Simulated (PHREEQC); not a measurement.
Part of a PHREEQC output (ion-association model, wateq4f.dat) (species under 1e-09 mol/kgw left out):

```
Initial solution 1.

-----------------------------Solution composition------------------------------

	Elements           Molality       Moles

	Ag                1.160e-03   1.160e-03
	Cl                3.600e-05   3.600e-05
	N(5)              2.040e-04   2.040e-04
	Na                3.600e-05   3.600e-05
	S(6)              5.800e-04   5.800e-04
	Zn                1.020e-04   1.020e-04

----------------------------Description of solution----------------------------

                                       pH  =   6.506      Charge balance
                                       pe  =   4.000
                        Activity of water  =   1.000
                 Ionic strength (mol/kgw)  =   2.004e-03
                       Mass of water (kg)  =   1.000e+00
                 Total alkalinity (eq/kg)  =   1.954e-14
                       Temperature (°C)  =  25.00
                  Electrical balance (eq)  =   1.471e-13
 Percent error, 100*(Cat-|An|)/(Cat+|An|)  =   0.00
                               Iterations  =   4
                                  Total H  = 1.110124e+02
                                  Total O  = 5.550915e+01

----------------------------Distribution of species----------------------------

                                               Log       Log       Log    mole V
   Species          Molality    Activity  Molality  Activity     Gamma  cm³/mol

   H+              3.267e-07   3.119e-07    -6.486    -6.506    -0.020      0.00
   OH-             3.374e-08   3.210e-08    -7.472    -7.494    -0.022     (0)
   H2O             5.551e+01   1.000e+00     1.744    -0.000     0.000     18.07
Ag            1.160e-03
   Ag+             1.126e-03   1.072e-03    -2.948    -2.970    -0.022     (0)
   AgCl            2.354e-05   2.355e-05    -4.628    -4.628     0.000     (0)
   AgSO4-          1.013e-05   9.642e-06    -4.994    -5.016    -0.022     (0)
   AgNO3           1.065e-07   1.066e-07    -6.973    -6.972     0.000     (0)
   AgCl2-          2.920e-08   2.778e-08    -7.535    -7.556    -0.022     (0)
   AgOH            3.434e-09   3.436e-09    -8.464    -8.464     0.000     (0)
Cl            3.600e-05
   AgCl            2.354e-05   2.355e-05    -4.628    -4.628     0.000     (0)
   Cl-             1.240e-05   1.180e-05    -4.906    -4.928    -0.022     (0)
   AgCl2-          2.920e-08   2.778e-08    -7.535    -7.556    -0.022     (0)
   ZnCl+           2.568e-09   2.444e-09    -8.590    -8.612    -0.022     (0)
N(5)          2.040e-04
   NO3-            2.039e-04   1.939e-04    -3.691    -3.712    -0.022     (0)
   AgNO3           1.065e-07   1.066e-07    -6.973    -6.972     0.000     (0)
Na            3.600e-05
   Na+             3.592e-05   3.419e-05    -4.445    -4.466    -0.021     (0)
   NaSO4-          8.301e-08   7.906e-08    -7.081    -7.102    -0.021     (0)
S(6)          5.800e-04
   SO4-2           5.614e-04   4.614e-04    -3.251    -3.336    -0.085     (0)
   AgSO4-          1.013e-05   9.642e-06    -4.994    -5.016    -0.022     (0)
   ZnSO4           8.319e-06   8.323e-06    -5.080    -5.080     0.000     (0)
   NaSO4-          8.301e-08   7.906e-08    -7.081    -7.102    -0.021     (0)
   Zn(SO4)2-2      3.807e-08   3.122e-08    -7.419    -7.506    -0.086     (0)
   HSO4-           1.470e-08   1.399e-08    -7.833    -7.854    -0.021     (0)
Zn            1.020e-04
   Zn+2            9.335e-05   7.694e-05    -4.030    -4.114    -0.084     (0)
   ZnSO4           8.319e-06   8.323e-06    -5.080    -5.080     0.000     (0)
   ZnOH+           2.842e-07   2.705e-07    -6.546    -6.568    -0.022     (0)
   Zn(SO4)2-2      3.807e-08   3.122e-08    -7.419    -7.506    -0.086     (0)
   Zn(OH)2         9.952e-09   9.957e-09    -8.002    -8.002     0.000     (0)
   ZnCl+           2.568e-09   2.444e-09    -8.590    -8.612    -0.022     (0)

------------------------------Saturation indices-------------------------------

  Phase               SI** log IAP   log K(298 K,   1 atm)

  Ag2O             -5.51      7.07   12.58  Ag2O
  AgMetal           6.54     -6.97  -13.51  Ag
  Bianchite        -5.68     -7.45   -1.76  ZnSO4:6H2O
  Cerargyrite       1.85     -7.90   -9.75  AgCl
  Goslarite        -5.49     -7.45   -1.96  ZnSO4:7H2O
  H2(g)           -21.01    -24.16   -3.15  H2
  H2O(g)           -1.51     -0.00    1.51  H2O
  Halite          -10.98     -9.39    1.58  NaCl
  Mirabilite      -11.15    -12.27   -1.11  Na2SO4:10H2O
  O2(g)           -41.16    -44.06   -2.89  O2
  Thenardite      -12.09    -12.27   -0.18  Na2SO4
  Zincite(c)       -2.24      8.90   11.14  ZnO
  Zincosite       -10.46     -7.45    3.01  ZnSO4
  Zn(NO3)2:6H2O   -14.98    -11.54    3.44  Zn(NO3)2:6H2O
  Zn(OH)2-a        -3.55      8.90   12.45  Zn(OH)2
  Zn(OH)2-b        -2.85      8.90   11.75  Zn(OH)2
  Zn(OH)2-c        -3.30      8.90   12.20  Zn(OH)2
  Zn(OH)2-e        -2.60      8.90   11.50  Zn(OH)2
  Zn(OH)2-g        -2.81      8.90   11.71  Zn(OH)2
  Zn2(OH)2SO4      -6.05      1.45    7.50  Zn2(OH)2SO4
  Zn2(OH)3Cl       -8.84      6.36   15.20  Zn2(OH)3Cl
  Zn3O(SO4)2      -25.02     -6.00   19.02  ZnO:2ZnSO4
  Zn4(OH)6SO4      -9.16     19.24   28.40  Zn4(OH)6SO4
  Zn5(OH)8Cl2     -16.88     21.62   38.50  Zn5(OH)8Cl2
  ZnCl2           -21.00    -13.97    7.03  ZnCl2
  ZnMetal         -37.87    -12.11   25.76  Zn
  ZnO(a)           -2.41      8.90   11.31  ZnO
  ZnSO4:H2O        -6.88     -7.45   -0.57  ZnSO4:H2O

**For a gas, SI = log10(fugacity). Fugacity = pressure * phi / 1 atm.
  For ideal gases, phi = 1.
```

### Question
What share of the Zn does its main species hold, and what mean charge does dissolved Zn carry?

### Answer
Zn+2 holds 92 % of the Zn; over all its species the charge per Zn is 1.83.

This is a speciation only: nothing precipitates in the calculation. Examples of supersaturated solids here: Cerargyrite. Others may be too. Rows of some solids may be left out of the saturation table. The pe isn't typed and stays at its default of 4, so the indices of metals, sulfur and redox gases mean little.
